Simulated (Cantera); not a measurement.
Input (Python, Cantera) and output of one run.

```python
import numpy as np
import cantera as ct

gas_names = """
    Li NO2 H NO
""".split()
cond_names = """
    LiOH(s) LiOH(L)
""".split()


# ... load() reads the species with a 1 bar reference pressure and builds the phases ...
species = {s.name: s for s in load("nasa_gas.yaml", gas_names) + load("nasa_condensed.yaml", cond_names)}
# Each term lists the table entries of one substance; the one whose range holds T is used.
reactions = {
    'Li(g) + NO2(g) + H(g) = LiOH + NO(g)':
        [(-1, ['Li']), (-1, ['NO2']), (-1, ['H']), (1, ['LiOH(s)', 'LiOH(L)']), (1, ['NO'])],
}


def pick(names, T):
    return next(species[n] for n in names if species[n].thermo.min_temp <= T <= species[n].thermo.max_temp)


results = []
for label, terms in reactions.items():
    print(label)
    print("     T/K   dH/kJ  dS/(J/K)   dG/kJ   log10 K")
    for T in [300, 1198, 1273, 1348, 1423, 1498]:
        used = [(nu, pick(names, T)) for nu, names in terms]
        dH = sum(nu * s.thermo.h(T) for nu, s in used) / 1e6
        dS = sum(nu * s.thermo.s(T) for nu, s in used) / 1e3
        dG = dH - T * dS / 1e3
        logK = -dG * 1e6 / (ct.gas_constant * T * np.log(10))
        results.append((label, T, dH, dS, dG, logK, [s.name for _, s in used]))
        print(f"{T:8g} {dH:8.1f} {dS:8.1f} {dG:8.1f} {logK:8.2f}")
```

Output:

```
Li(g) + NO2(g) + H(g) = LiOH + NO(g)
     T/K   dH/kJ  dS/(J/K)   dG/kJ   log10 K
     300   -805.2   -240.0   -733.2   127.65
    1198   -768.0   -191.7   -538.4    23.47
    1273   -766.1   -190.1   -524.1    21.50
    1348   -764.2   -188.7   -509.9    19.76
    1423   -762.3   -187.3   -495.8    18.20
    1498   -760.4   -186.0   -481.8    16.80
```

Standard-state values (1 bar) from the NASA 1993 polynomials, evaluated with Cantera. Condensed species are held in their standard states even where they would react or evaporate.
